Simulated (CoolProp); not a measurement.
A single-stage vapour-compression cycle with the fluid: evaporating at 277.15 K (dew point), condensing at 310.15 K (bubble point), superheat 2 K, subcooling 8 K, compressor efficiency 0.9, no pressure losses. The same conditions are run with several fluids, on thermodynamics alone (safety and materials aside).

Model: reference Helmholtz-energy equation of state of each fluid (R1336mzz(Z): McLinden 2020; R143a: Lemmon and Jacobsen 2000; carbonyl sulfide: Lemmon 2006; CH2F2 (R32): Tillner-Roth 1997; R1123: Akasaka 2020; neopentane: Lemmon 2006), in CoolProp.

```json
[
 {"fluid": "R1336mzz(Z)", "cooling COP": "7.02", "pressure ratio": "3.85", "discharge temperature (K)": "310.1", "refrigerating effect (kJ/kg)": "149", "volumetric capacity (kJ/m³)": "323"},
 {"fluid": "R143a", "cooling COP": "6.46", "pressure ratio": "2.43", "discharge temperature (K)": "318.9", "refrigerating effect (kJ/kg)": "146", "volumetric capacity (kJ/m³)": "4460"},
 {"fluid": "carbonyl sulfide", "cooling COP": "6.74", "pressure ratio": "2.33", "discharge temperature (K)": "339.6", "refrigerating effect (kJ/kg)": "235", "volumetric capacity (kJ/m³)": "4990"},
 {"fluid": "CH2F2 (R32)", "cooling COP": "6.51", "pressure ratio": "2.50", "discharge temperature (K)": "340.3", "refrigerating effect (kJ/kg)": "265", "volumetric capacity (kJ/m³)": "6560"},
 {"fluid": "R1123", "cooling COP": "6.11", "pressure ratio": "2.32", "discharge temperature (K)": "322.9", "refrigerating effect (kJ/kg)": "130", "volumetric capacity (kJ/m³)": "6970"},
 {"fluid": "neopentane", "cooling COP": "6.95", "pressure ratio": "2.99", "discharge temperature (K)": "310.2", "refrigerating effect (kJ/kg)": "266", "volumetric capacity (kJ/m³)": "712"}
]
```

The compression ends wet for: R1336mzz(Z); neopentane.
